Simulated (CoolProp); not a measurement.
The fluid at 349.83 K and 6.21 MPa flows at 0.44 m/s in a round tube of 4.6 mm bore and 1.5 µm roughness, fully developed (64/Re and Nu = 3.66 if laminar; Colebrook and Gnielinski if turbulent). The same conditions are run with several fluids, on thermodynamics alone (safety and materials aside).

Model: reference Helmholtz-energy equation of state of each fluid (R22: Kamei 1995; toluene: Lemmon 2006; R1234ze(E): Thol 2016; R141b: Lemmon 2006; n-dodecane: Lemmon 2004), in CoolProp.

### Question
Rank R22, toluene, R1234ze(E), R141b, n-dodecane by Reynolds number, highest first.

### Answer
R22 (26000), R1234ze(E) (17500), R141b (8990), toluene (4820), n-dodecane (2050)

| fluid | Darcy friction factor | pressure drop (Pa/m) | heat-transfer coefficient (W/(m² K)) | mass flow (kg/h) |
|---|---|---|---|---|
| R22 | 0.0251 | 522 | 1500 | 26.0 |
| toluene | 0.0381 | 658 | 900 | 21.6 |
| R1234ze(E) | 0.0274 | 584 | 1260 | 26.7 |
| R141b | 0.0322 | 778 | 1000 | 30.2 |
| n-dodecane | 0.0312 | 469 | 100 | 18.8 |

Transport values come from each fluid's own correlations; those of R22, R1234ze(E), R141b are estimates that may be off by 10 % or more.
